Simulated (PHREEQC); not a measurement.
Part of a PHREEQC output (ion-association model, wateq4f.dat) (species under 1e-09 mol/kgw left out):

```
Initial solution 1.

-----------------------------Solution composition------------------------------

	Elements           Molality       Moles

	Cu(2)             2.700e-02   2.700e-02
	K                 9.100e-03   9.100e-03
	N(5)              4.591e-01   4.591e-01
	S(6)              2.700e-02   2.700e-02

----------------------------Description of solution----------------------------

                                       pH  =   0.488      Charge balance
                                       pe  =   4.000
                        Activity of water  =   0.984
                 Ionic strength (mol/kgw)  =   5.169e-01
                       Mass of water (kg)  =   1.000e+00
                 Total alkalinity (eq/kg)  =  -4.500e-01
                       Temperature (°C)  =  25.00
                  Electrical balance (eq)  =   1.441e-12
 Percent error, 100*(Cat-|An|)/(Cat+|An|)  =   0.00
                               Iterations  =  11
                                  Total H  = 1.114624e+02
                                  Total O  = 5.699152e+01

----------------------------Distribution of species----------------------------

                                               Log       Log       Log    mole V
   Species          Molality    Activity  Molality  Activity     Gamma  cm³/mol

   H+              4.261e-01   3.252e-01    -0.370    -0.488    -0.117      0.00
   H2O             5.551e+01   9.839e-01     1.744    -0.007     0.000     18.07
Cu(2)         2.700e-02
   Cu+2            2.641e-02   6.529e-03    -1.578    -2.185    -0.607     (0)
   CuSO4           5.941e-04   6.692e-04    -3.226    -3.174     0.052     (0)
K             9.100e-03
   K+              9.070e-03   5.816e-03    -2.042    -2.235    -0.193     (0)
   KSO4-           2.973e-05   2.051e-05    -4.527    -4.688    -0.161     (0)
N(5)          4.591e-01
   NO3-            4.591e-01   2.801e-01    -0.338    -0.553    -0.215     (0)
S(6)          2.700e-02
   HSO4-           2.390e-02   1.587e-02    -1.622    -1.799    -0.178     (0)
   SO4-2           2.477e-03   5.019e-04    -2.606    -3.299    -0.693     (0)
   CuSO4           5.941e-04   6.692e-04    -3.226    -3.174     0.052     (0)
   KSO4-           2.973e-05   2.051e-05    -4.527    -4.688    -0.161     (0)

------------------------------Saturation indices-------------------------------

  Phase               SI** log IAP   log K(298 K,   1 atm)

  Antlerite       -16.22     -7.93    8.29  Cu3(OH)4SO4
  Brochantite     -24.50     -9.16   15.34  Cu4(OH)6SO4
  Chalcanthite     -2.88     -5.52   -2.64  CuSO4:5H2O
  Cu(OH)2          -9.86     -1.22    8.64  Cu(OH)2
  Cu2(OH)3NO3     -12.72     -3.48    9.24  Cu2(OH)3NO3
  CuOCuSO4        -18.23     -6.70   11.53  CuO:CuSO4
  CuSO4            -8.49     -5.48    3.01  CuSO4
  H2(g)            -8.98    -12.13   -3.15  H2
  H2O(g)           -1.52     -0.01    1.51  H2O
  Langite         -25.95     -9.16   16.79  Cu4(OH)6SO4:H2O
  O2(g)           -65.25    -68.14   -2.89  O2
  Tenorite         -8.84     -1.22    7.62  CuO

**For a gas, SI = log10(fugacity). Fugacity = pressure * phi / 1 atm.
  For ideal gases, phi = 1.
```

**Question.** What share of the Cu does its main species hold, and what mean charge does dissolved Cu carry?

**Answer.** Cu+2 holds 98 % of the Cu; over all its species the charge per Cu is 1.96.

Precipitation was switched off in this run. Rows of some solids may be left out of the saturation table. The pe isn't typed and stays at its default of 4, so the indices of metals, sulfur and redox gases mean little.
